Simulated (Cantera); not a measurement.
A Cantera script and its output.

```python
import numpy as np
import cantera as ct

gas = ct.Solution("gri30.yaml")
gas.TP = 300, 100000
flame = ct.CounterflowDiffusionFlame(gas, width=0.02)
flame.fuel_inlet.X, flame.fuel_inlet.T = {'C2H6': 1}, 400
flame.oxidizer_inlet.X, flame.oxidizer_inlet.T = {'O2': 0.25, 'N2': 0.75}, 625
flame.set_refine_criteria(ratio=3, slope=0.12, curve=0.24, prune=0.03)
show = ['OH', 'H', 'NO', 'CO', 'C2H2']

rows = []
print(f"{'mdot':>8s}{'a_max':>10s}{'a_mean':>10s}{'Tmax/K':>9s}" + "".join(f"{s:>11s}" for s in show) + "   (peak mole fractions)")
for i, mdot in enumerate([0.25, 0.33, 0.44, 0.59, 0.79, 1, 1.4, 1.9, 2.5, 3.3]):  # kg/m2/s on the oxidiser side
    flame.oxidizer_inlet.mdot, flame.fuel_inlet.mdot = mdot, 1.1 * mdot
    flame.solve(loglevel=0, auto=(i == 0))
    if flame.T.max() < max(400, 625) + 100:
        print(f"{mdot:8.3g}  no burning solution found from the previous one")
        break
    dT = np.abs(np.gradient(flame.T, flame.grid))
    rows.append([flame.strain_rate("max"), flame.strain_rate("mean"), flame.T.max(),
                 *(flame.X[gas.species_index(s)].max() for s in show), max(dT[0], dT[-1]) / dT.max()])
    print(f"{mdot:8.3g}{rows[-1][0]:10.1f}{rows[-1][1]:10.1f}{rows[-1][2]:9.1f}" + "".join(f"{x:11.3e}" for x in rows[-1][3:-1]))
```

Output:

```
    mdot     a_max    a_mean   Tmax/K         OH          H         NO         CO       C2H2   (peak mole fractions)
    0.25     246.7      37.6   2313.9  1.321e-02  6.378e-03  5.241e-04  9.416e-02  5.243e-02
    0.33     317.8      49.6   2293.3  1.328e-02  6.724e-03  4.812e-04  9.317e-02  5.128e-02
    0.44     413.1      66.2   2272.2  1.325e-02  7.069e-03  4.415e-04  9.206e-02  4.993e-02
    0.59     540.2      88.7   2253.0  1.321e-02  7.434e-03  4.065e-04  9.102e-02  4.848e-02
    0.79     705.9     118.8   2235.6  1.315e-02  7.803e-03  3.745e-04  9.009e-02  4.700e-02
       1     875.9     150.4   2222.1  1.308e-02  8.102e-03  3.496e-04  8.941e-02  4.583e-02
     1.4    1190.2     210.6   2201.9  1.291e-02  8.497e-03  3.127e-04  8.854e-02  4.402e-02
     1.9    1570.6     285.8   2180.7  1.262e-02  8.798e-03  2.760e-04  8.775e-02  4.200e-02
     2.5    2013.8     376.0   2159.5  1.228e-02  9.013e-03  2.414e-04  8.720e-02  3.989e-02
     3.3    2591.5     496.3   2137.0  1.187e-02  9.160e-03  2.060e-04  8.689e-02  3.751e-02
```

Model: GRI-Mech 3.0 (53 species, 325 reactions), integrated in Cantera. GRI-Mech 3.0 has no aromatics or soot, which form on the fuel side of real flames. The maximum strain rate includes the flame's own expansion and is several times the mean.
